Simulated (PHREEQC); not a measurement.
0.059 mol of Quartz (SiO2) reacts with 1 kg of water at 25 °C by the database's rate law, with 1.3 m² per mol, salt factor 1. Oxygen alone is held at its pressure in air (log pO2 = -0.68). The system is closed to CO2. Precipitation was switched off in this run.

Base run: PHREEQC, ion-association model, phreeqc.dat. Each further column changes one thing. The table gives dissolved Si (mol/kgw).

```
time (s)      base  surface area ten times larger  temperature from 25 to 40 °C
--------  --------  -----------------------------  ----------------------------
3000      4.68e-12                       4.68e-11                      2.66e-11
7540      1.18e-11                       1.18e-10                      6.69e-11
11900     1.85e-11                       1.85e-10                      1.06e-10
18900     2.95e-11                       2.95e-10                      1.68e-10
47500     7.40e-11                       7.40e-10                      4.21e-10
119000    1.85e-10                        1.85e-9                       1.06e-9
189000    2.95e-10                        2.95e-9                       1.68e-9
300000    4.68e-10                        4.68e-9                       2.66e-9
754000     1.18e-9                        1.18e-8                       6.69e-9
1890000    2.95e-9                        2.95e-8                       1.68e-8
3000000    4.68e-9                        4.67e-8                       2.66e-8
```

 Away from 25 °C the constants follow the database's enthalpies or fits; those with neither stay at their 25 °C values.
